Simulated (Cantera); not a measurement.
Input: 1 mol C3H6, 0.51 mol CO2, held at 1348 K and 72.0 bar.

Equilibrium computed with Cantera from the NASA thermochemical tables; the gas is ideal and each condensed phase is pure. Candidate condensed phases: C, C6H6, C7H8, C8H18, H2O; 110 gas species. The ideal-gas law is rough above about 30 bar. Kinetics and transport are ignored.

Base state: H2 0.570, CO 0.228, CH4 0.136, H2O 0.0546, CO2 0.0112, C2H6 5.68e-5, C2H4 4.36e-5 (mole fractions); condensed: C(graphite).

Task: What changes in the equilibrium state with this change: C3H6 replaced by acetone?

Result: 
| species | before | after |
|---|---|---|
| H2 | 0.570 | 0.461 |
| CO | 0.228 | 0.354 |
| CH4 | 0.136 | 0.0892 |
| CO2 | 0.0112 | 0.0269 |
| H2O | 0.0546 | 0.0686 |
| C2H6 | 5.68e-5 | 3.01e-5 |
| C2H4 | 4.36e-5 | 2.85e-5 |
| C(graphite), mol | 2.25 | 1.52 |
The feed counts by its element totals alone.
